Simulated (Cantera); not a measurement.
Input: 1 mol TiN, 0.071 mol N2, held at 170 Pa.

Equilibrium computed with Cantera from the NASA thermochemical tables; the gas is ideal and each condensed phase is pure. Candidate condensed phases: Ti, TiN; 3 gas species. TiN: taken at fixed stoichiometry. Equilibrium is a limit: real reactors are often held back by kinetics, nucleation or transport.

x: gas mole fraction; n: condensed amount in mol.

| T (K) | x N2 | x Ti | x N | n TiN(s) |
|---|---|---|---|---|
| 2175 | 0.999 | 0.000814 | ___ | 1.000 |
| 2250 | 0.997 | 0.00345 | ___ | 1.000 |
| 2325 | 0.987 | 0.0134 | ___ | 0.999 |
| 2400 | 0.952 | 0.0480 | ___ | 0.996 |
| 2475 | 0.832 | 0.168 | ___ | 0.984 |
| 2550 | 0.363 | 0.637 | ___ | 0 |
| 2625 | 0.363 | 0.637 | ___ | 0 |
| 2700 | 0.363 | 0.637 | ___ | 0 |
| 2775 | 0.363 | 0.637 | ___ | 0 |

Task: Complete the blanks.

Result: 
- 2175, x N: 2.23e-7
- 2250, x N: 5.41e-7
- 2325, x N: 1.23e-6
- 2400, x N: 2.64e-6
- 2475, x N: 5.12e-6
- 2550, x N: 6.73e-6
- 2625, x N: 1.29e-5
- 2700, x N: 2.38e-5
- 2775, x N: 4.25e-5
